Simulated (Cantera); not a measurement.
Cantera with NASA thermochemical tables; ideal gases at 1 bar, condensed phases pure. Values are per mole of reaction as written; species without (g) are pure solids or liquids, kept so even where they would boil at 1 bar.

Between 300 and 1348 K, where is each reaction favourable under standard conditions?
- 3 Zr + 2 O₃(g) → 3 ZrO₂


- 3 Zr + 2 O₃(g) → 3 ZrO₂: ΔG° is -3443 kJ at 300 K and -3001 kJ at 1348 K; it stays negative (K > 1). ΔH° is -3559 kJ and ΔS° -415 J/K at 1348 K.
